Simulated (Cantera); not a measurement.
Input (Python, Cantera) and output of one run.

```python
import numpy as np
import cantera as ct

gas_names = """
    C CF CF2 CF3 CF4 CH CHF3 CH2 CH2F2 CH3 CH3F CH4 C2 C2F2 C2F4 C2H C2HF C2H2,acetylene C2H2,vinylidene
    C2H3,vinyl C2H4 C2H5 C2H6 C3 C3H3,propargyl C3H4,allene C3H4,propyne C3H4,cyclo- C3H5,allyl
    C3H6,propylene C3H6,cyclo- C3H7,n-propyl C3H7,i-propyl C3H8 C4 C4H2 C4H4,1,3-cyclo- C4H6,butadiene
    C4H6,2-butyne C4H6,cyclo- C4H8,1-butene C4H8,cis2-buten C4H8,tr2-butene C4H8,isobutene C4H8,cyclo-
    C4H9,n-butyl C4H9,i-butyl C4H9,s-butyl C4H9,t-butyl C4H10,isobutane C4H10,n-butane C5 C5H6,1,3cyclo-
    C5H8,cyclo- C5H10,1-pentene C5H10,cyclo- C5H11,pentyl C5H11,t-pentyl C5H12,n-pentane C5H12,i-pentane
    CH3C(CH3)2CH3 C6H2 C6H5,phenyl C6H6 C6H10,cyclo- C6H12,1-hexene C6H12,cyclo- C6H13,n-hexyl
    C7H7,benzyl C7H8 C7H14,1-heptene C7H15,n-heptyl C7H16,n-heptane C8H8,styrene C8H10,ethylbenz
    C8H16,1-octene C8H17,n-octyl C8H18,isooctane C8H18,n-octane C9H19,n-nonyl C10H8,naphthale
    C10H21,n-decyl C12H9,o-bipheny C12H10,bipheny F F2 H HF H2 H2F2 H3F3 H4F4 H5F5 H6F6 H7F7
""".split()
cond_names = """
    C(gr) C6H6(L) C7H8(L) C8H18(L),n-octa
""".split()


def load(file, names, dense=False):
    # The tables refer to 1 bar. Condensed volumes are neglected.
    table = {s.name: s for s in ct.Species.list_from_file(file)}
    out = []
    for n in names:
        d = dict(table[n].input_data)
        d["thermo"] = dict(d["thermo"], **{"reference-pressure": 1e5})
        if dense:
            d["equation-of-state"] = {"model": "constant-volume", "density": "1e6 g/cm^3"}
        out.append(ct.Species.from_dict(d))
    return out


gas = ct.Solution(thermo="ideal-gas", species=load("nasa_gas.yaml", gas_names))
cond = {s.name: ct.Solution(thermo="fixed-stoichiometry", species=[s], name=s.name)
        for s in load("nasa_condensed.yaml", cond_names, dense=True)}
atoms = {
    'CH3F': {'C': 1, 'H': 3, 'F': 1},
    'F2': {'F': 2},
}
top_T = {'C(gr)': 4500}  # K; cautious upper limits of use, not melting points


def equilibrate(T, P, feed):
    n = {}
    for name, mol in feed.items():
        for a, k in atoms[name].items():
            n[a] = n.get(a, 0.0) + k * mol
    gas.TPX = T, P, n
    mass = sum(n.values()) * gas.mean_molecular_weight
    gas.equilibrate("TP")
    valid = [c for c in cond.values() if c.min_temp <= T <= top_T.get(c.name, c.max_temp)]
    mix = ct.Mixture([(gas, mass / gas.mean_molecular_weight)] + [(c, 0.0) for c in valid])
    mix.T, mix.P = T, P
    mix.equilibrate("TP", solver="vcs", rtol=1e-11, max_steps=5000)
    return mix


results = []
feed = {'CH3F': 1, 'F2': 1.1}  # mol
T = 1150  # K
P = 4300  # Pa
mix = equilibrate(T, P, feed)
results.append((T, P, feed, dict(zip(mix.species_names, mix.species_moles))))
x = sorted(zip(gas.X, gas.species_names), reverse=True)
print(f"T = {T:g} K  P = {P:g} Pa  gas = {mix.phase_moles(0):.4g} mol")
print("   x: " + "  ".join(f"{s} {v:.3e}" for v, s in x if v > 1e-06))
print("   condensed (mol): " + ("  ".join(f"{mix.phase(i).name} {mix.phase_moles(i):.4g}"
      for i in range(1, mix.n_phases) if mix.phase_moles(i) > 1e-12) or "none"))
```

Result:

```
T = 1150 K  P = 4300 Pa  gas = 3.05 mol
   x: HF 9.836e-01  CF4 1.639e-02  H2F2 1.044e-06
   condensed (mol): C(gr) 0.95
```

These are equilibrium values from Cantera (NASA tables, ideal gas, pure condensed phases), not measurements of a reactor. Gases not in the tables: C2F6 and larger saturated fluorocarbons.
